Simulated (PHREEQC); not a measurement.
0.13 g of hydrous ferric oxide (600 m²/g; 0.2 weak and 0.005 strong sites per Fe, Dzombak-Morel constants, diffuse double layer) in 1 kg of water with 0.01 mol/kgw of an inert sodium salt and 0.045 mmol/kgw NaF and 0.28 mmol/kgw CdCl2, at 25 °C; the pH is set by adding NaOH or the inert anion's acid. Oxygen alone is held at its pressure in air (log pO2 = -0.68). No CO2 enters from the air. Precipitation was switched off in this run.

Model: ion-association model, wateq4f.dat, run in PHREEQC.

| pH | F sorbed (%) | Cd sorbed (%) | surface charge σ (C/m²) | surface potential ψ (mV) |
|---|---|---|---|---|
| 4 | 85.5 | 0.0 | 0.192 | 177 |
| 4.5 | 79.3 | 0.0 | 0.143 | 162 |
| 5 | 68.2 | 0.3 | 0.102 | 145 |
| 5.5 | 52.7 | … | 0.071 | 126 |
| 6 | 35.3 | 2.5 | 0.048 | 107 |
| 6.5 | 19.9 | 4.2 | 0.032 | 87 |
| 7 | 10.5 | 11.6 | 0.022 | 70 |
| 7.5 | 6.0 | 26.3 | 0.019 | 63 |
| 8 | 3.0 | 40.5 | 0.017 | 59 |
| 8.5 | … | 49.4 | 0.017 | … |
| 9 | 0.4 | 53.4 | 0.016 | 56 |
| 9.5 | 0.1 | 54.8 | 0.015 | 54 |
| 10 | 0.0 | 55.0 | 0.013 | 48 |
| 10.5 | 0.0 | 54.5 | 0.009 | … |
| 11 | 0.0 | 53.7 | 0.003 | 11 |
| 11.5 | 0.0 | 52.7 | -0.004 | -16 |
| 12 | 0.0 | 50.9 | -0.017 | -44 |

Problem. What belongs in the gaps?

Solution. 
- 5.5, Cd sorbed (%): 1.2
- 8.5, F sorbed (%): 1.2
- 8.5, surface potential ψ (mV): 57
- 10.5, surface potential ψ (mV): 34

Along this series the solution becomes supersaturated in solids that the run did not let form, among them Cd(OH)2. Species that the database lacks are ignored.
